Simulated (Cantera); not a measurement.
Predominance diagram of Ca at 427 °C against the partial pressures of O2 and Cl2 (log10, bar). Source: NASA polynomial tables (part measured, part estimated), evaluated in Cantera. Candidates: Ca(s), CaCl2(s), CaO(s). Only these pure phases compete in this equilibrium. Not in the tables: oxide halides.

### Question
Which phase is stable at these pairs, and which metal-bearing vapour leads over it? (-43, -20); (-55, -30); (-52.6, -10); (-50.2, -16.7); (-40.7, -3.3); (-28.7, -23.3); (-38.3, 0)

### Answer
| log p(O2) | log p(Cl2) | phase | chief vapour | log p (bar) |
|---|---|---|---|---|
| -43 | -20 | CaCl2(s) | CaCl2 | -14.7 |
| -55 | -30 | CaCl2(s) | CaCl2 | -14.7 |
| -52.6 | -10 | CaCl2(s) | CaCl2 | -14.7 |
| -50.2 | -16.7 | CaCl2(s) | CaCl2 | -14.7 |
| -40.7 | -3.3 | CaCl2(s) | CaCl2 | -14.7 |
| -28.7 | -23.3 | CaCl2(s) | CaCl2 | -14.7 |
| -38.3 | 0 | CaCl2(s) | CaCl2 | -14.7 |
